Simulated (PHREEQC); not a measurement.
Solution (25 °C): 0.37 mol/kgw KHSO4 and 0.0035 mol/kgw SrBr2. Closed to the air; pH follows from the charge balance.

Computed with PHREEQC (ion-association model, wateq4f.dat).

Each row changes one thing in this solution. This is a speciation only: nothing precipitates in the calculation.

```tsv
case	pH	ionic strength (mol/kgw)	K+ (mol/kgw)	HSO4- (mol/kgw)	SO4-2 (mol/kgw)	KSO4- (mol/kgw)
as made	1.02	0.552	0.333	0.244	0.0873	0.0374
temperature from 25 to 65 °C	1.16	0.483	0.331	0.277	0.0525	?
diluted 100-fold with water	2.55	?	0.00365	?	0.00303	5.17e-5
SrBr2 left out	1.02	0.545	0.332	?	0.0877	0.0377
diluted 10-fold with water	1.76	?	0.0352	0.0163	0.0188	0.00185
temperature from 25 to 55 °C	1.12	0.498	0.330	0.269	0.0602	0.0396
```

Q: Fill in the missing entries.

A: 
- temperature from 25 to 65 °C, KSO4- (mol/kgw): 0.0391
- diluted 100-fold with water, ionic strength (mol/kgw): 0.00984
- diluted 100-fold with water, HSO4- (mol/kgw): 0.000615
- SrBr2 left out, HSO4- (mol/kgw): 0.245
- diluted 10-fold with water, ionic strength (mol/kgw): 0.0753

Some of these states are supersaturated (in Celestite, for instance). Away from 25 °C the constants follow the database's enthalpies or fits; those with neither stay at their 25 °C values.
